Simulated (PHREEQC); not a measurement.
PHREEQC input (ion-association model, wateq4f.dat):

```
SOLUTION_MASTER_SPECIES
  An  An-  0  An  62.0  # stands for a non-complexing anion
SOLUTION_SPECIES
  An- = An-
    -log_k 0
    -gamma 3.0 0
PHASES
  Fix_H+
    H+ = H+
    -log_k 0
SOLUTION 1
  temp 25
  units mmol/kgw
  pH 7 charge
  Cl 0.00138
  Cd 0.00069
  Na 10
  An 10
END
SELECTED_OUTPUT 1
  -reset false
  -pH true
  -pe true
  -ionic_strength true
  -water true
  -totals Cd Cl Na
  -molalities Hfo_wOH Hfo_wOH2+ Hfo_wO- Hfo_sOH Hfo_sOH2+ Hfo_sO- Hfo_sOCd+ Hfo_wOCd+
  -saturation_indices Cd(OH)2 CdOHCl Halite
USER_PUNCH 1
  -headings sigma psi
  10 PUNCH EDL("sigma", "Hfo"), EDL("psi", "Hfo")
PRINT
  -reset false
USE solution 1
SURFACE 1
  Hfo_wOH 4.49438e-05 600 0.02
  Hfo_sOH 1.1236e-06
EQUILIBRIUM_PHASES 1
  Fix_H+ -4 HAn 10
    -force_equality true
  O2(g) -0.68 10
END
# ... the last block is repeated for the other 12 points of pH, with NaOH or the acid as the point needs
```

Selected output (columns that matter, 13 of 13 rows; pH added in front):

```
pH	mu	Cd	Na	m_Hfo_wOH	m_Hfo_wOH2+	m_Hfo_wO-	m_Hfo_sOH	m_Hfo_sOH2+	m_Hfo_sO-	si_Cd(OH)2	si_CdOHCl	si_Halite	sigma	psi
4	0.010125	6.9e-07	0.01	1.8184e-05	2.6474e-05	2.8611e-07	4.5459e-07	6.6185e-07	7.1528e-09	-11.992	-11.768	-9.5326	0.21585	0.18497
4.67	0.010034	6.8993e-07	0.01	2.5909e-05	1.8189e-05	8.4548e-07	6.477e-07	4.547e-07	2.1136e-08	-10.651	-11.097	-9.5322	0.14295	0.16408
5.33	0.010013	6.8901e-07	0.01	3.0783e-05	1.2412e-05	1.749e-06	7.6891e-07	3.1002e-07	4.3688e-08	-9.3316	-10.437	-9.5321	0.087889	0.13928
6	0.010006	6.7499e-07	0.01	3.3233e-05	8.8528e-06	2.8579e-06	8.1991e-07	2.1842e-07	7.051e-08	-8.0005	-9.7761	-9.5321	0.049516	0.1103
6.67	0.010003	5.2049e-07	0.01	3.4184e-05	6.8466e-06	3.9099e-06	7.282e-07	1.4585e-07	8.3291e-08	-6.7734	-9.219	-9.5321	0.02548	0.077988
7.33	0.010001	1.5098e-07	0.01	3.4461e-05	5.6627e-06	4.8042e-06	4.6089e-07	7.5735e-08	6.4253e-08	-5.9913	-9.0969	-9.5321	0.01133	0.04403
8	0.010002	1.2476e-08	0.010002	3.4473e-05	4.995e-06	5.4503e-06	3.6219e-07	5.248e-08	5.7264e-08	-5.7363	-9.5118	-9.532	0.0017482	0.0076278
8.67	0.010007	6.7557e-10	0.010007	3.4391e-05	4.4869e-06	6.0388e-06	3.531e-07	4.6068e-08	6.2001e-08	-5.6726	-10.118	-9.5317	-0.0070641	-0.029312
9.33	0.010026	4.1752e-11	0.010028	3.4146e-05	3.8717e-06	6.899e-06	3.5015e-07	3.9702e-08	7.0745e-08	-5.6076	-10.713	-9.531	-0.019045	-0.06475
10	0.010115	4.1016e-12	0.010118	3.3403e-05	3.0033e-06	8.5108e-06	3.425e-07	3.0794e-08	8.7267e-08	-5.4972	-11.273	-9.5274	-0.039193	-0.098424
10.67	0.010527	1.5719e-12	0.010532	3.1374e-05	1.9441e-06	1.1599e-05	3.2169e-07	1.9934e-08	1.1893e-07	-5.3084	-11.755	-9.5116	-0.072885	-0.1285
11.33	0.012412	2.3036e-12	0.01242	2.6619e-05	9.3484e-07	1.7363e-05	2.7294e-07	9.5855e-09	1.7804e-07	-4.9904	-12.101	-9.4468	-0.12791	-0.15295
12	0.021611	1.022e-11	0.021625	1.6293e-05	2.1405e-07	2.841e-05	1.6706e-07	2.1948e-09	2.9131e-07	-4.3505	-12.144	-9.2322	-0.22351	-0.16732
```
